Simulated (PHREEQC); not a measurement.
PHREEQC input (Pitzer model, pitzer.dat):

```
SOLUTION 1
  temp 20
  units mol/kgw
  pH 7 charge
  Na 5.24
  S(6) 0.17
END
```

Output:

```
Initial solution 1.

-----------------------------Solution composition------------------------------

	Elements           Molality       Moles

	Na                5.240e+00   5.240e+00
	S(6)              1.700e-01   1.700e-01

----------------------------Description of solution----------------------------

                                       pH  =  15.087      Charge balance
                                       pe  =   4.000
    Specific Conductance (µS/cm,  20°C)  = 386025
                        Density (g/cm³)  =   1.18556
                               Volume (L)  =   1.02916
                        Activity of water  =   0.784
                 Ionic strength (mol/kgw)  =   5.410e+00
                       Mass of water (kg)  =   1.000e+00
                 Total alkalinity (eq/kg)  =   4.900e+00
                       Temperature (°C)  =  20.00
                  Electrical balance (eq)  =  -4.127e-08
 Percent error, 100*(Cat-|An|)/(Cat+|An|)  =  -0.00
                               Iterations  =  15
                         Gamma iterations  =   5
                      Osmotic coefficient  =   1.30754
                         Density of water  =   0.99820
                                  Total H  = 1.159124e+02
                                  Total O  = 6.108622e+01

----------------------------Distribution of species----------------------------

                                                    MacInnes  MacInnes
                                MacInnes       Log       Log       Log    mole V
   Species          Molality    Activity  Molality  Activity     Gamma  cm³/mol

   OH-             4.900e+00   6.554e+00     0.690     0.816     0.126      3.63
   H+              2.063e-15   8.193e-16   -14.686   -15.087    -0.401      0.00
   H2O             5.551e+01   7.844e-01     1.744    -0.105     0.000     18.05
Na            5.240e+00
   Na+             5.240e+00   4.540e+00     0.719     0.657    -0.062      1.00
S(6)          1.700e-01
   SO4-2           1.700e-01   2.830e-03    -0.770    -2.548    -1.779     25.30
   HSO4-           2.151e-16   1.925e-16   -15.667   -15.716    -0.048     41.60

------------------------------Saturation indices-------------------------------

  Phase               SI** log IAP   log K(293 K,   1 atm)

  H2O(g)           -1.74     -0.11    1.63  H2O
  Mirabilite       -0.82     -2.29   -1.46  Na2SO4:10H2O
  Thenardite       -0.96     -1.23   -0.28  Na2SO4

**For a gas, SI = log10(fugacity). Fugacity = pressure * phi / 1 atm.
  For ideal gases, phi = 1.
```

Precipitation was switched off in this run. In brines, pH and single-ion activities rest on the MacInnes convention. Rows of some solids may be left out of the saturation table. The pe isn't typed and stays at its default of 4, so the indices of metals, sulfur and redox gases mean little.
